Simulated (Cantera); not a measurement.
Source: NASA polynomial tables (part measured, part estimated), evaluated in Cantera. Values are per mole of reaction as written; species without (g) are pure solids or liquids, kept so even where they would boil at 1 bar.

### Question
Between 398 and 548 K, where is each reaction favourable under standard conditions?
- 6 TiCl₄ + 4 C₃H₈(g) ⇌ 2 CHCl₃(g) + 6 TiCl₃(g) + 5 C₂H₆(g)

### Answer
- 6 TiCl₄ + 4 C₃H₈(g) ⇌ 2 CHCl₃(g) + 6 TiCl₃(g) + 5 C₂H₆(g): ΔG° is 973 kJ at 398 K and 838 kJ at 548 K; it stays positive (K < 1). ΔH° is 1307 kJ and ΔS° 856 J/K at 548 K.
